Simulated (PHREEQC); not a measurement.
A solution holds 0.67 mol HF, 0.0019 mol (CH3)4NF, 0.0001 mol H2SiF6 and 0.0086 mol H3PO4 per kg of water, at 20 °C. Closed to the air; pH follows from the charge balance.

All values are PHREEQC results (ion-association model, phreeqc.dat), not measurements.

```
Property                   Result
-----------------  --------------
pH                           1.42
ionic strength     0.0467 mol/kgw
activity of water           0.988
total alkalinity      -679 meq/kg
```

```csv
species,molality,activity,log γ
HF,0.596,0.603,0.005
H+,0.0447,0.0383,-0.067
HF2-,0.0308,0.0254,-0.083
F-,0.0140,0.0115,-0.088
H3PO4,0.00700,0.00708,0.005
(CH3)4N+,0.00190,0.00156,-0.085
H2PO4-,0.00160,0.00133,-0.079
SiF6-2,0.000100,4.75e-5,-0.323
HPO4-2,4.41e-9,2.10e-9,-0.323
```

Precipitation was switched off in this run. (CH3)4N+ isn't in the database: it is added as a free cation with an ion size of 4 Å. SiF6-2 is the database's only silicon fluoride.
